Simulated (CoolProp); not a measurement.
R1123 at 235.24 K and 0.956 MPa is throttled through a valve to 0.26 MPa with no heat exchange. Each further row changes one setting.

Computed with CoolProp (reference Helmholtz-energy equation of state, Akasaka 2020).

| case | temperature change (K) | final phase | final density (kg/m³) |
|---|---|---|---|
| as stated | -3.0 | two-phase, vapour fraction 0.020 | (withheld) |
| outlet pressure 0.078 MPa | -28.3 | (withheld) | 23.4 |
| outlet pressure 0.338 MPa | (withheld) | liquid | 1270 |

Task: Some entries are withheld; supply them.

Result: 
- as stated, final density (kg/m³): 407
- outlet pressure 0.078 MPa, final phase: two-phase, vapour fraction 0.161
- outlet pressure 0.338 MPa, temperature change (K): +0.1
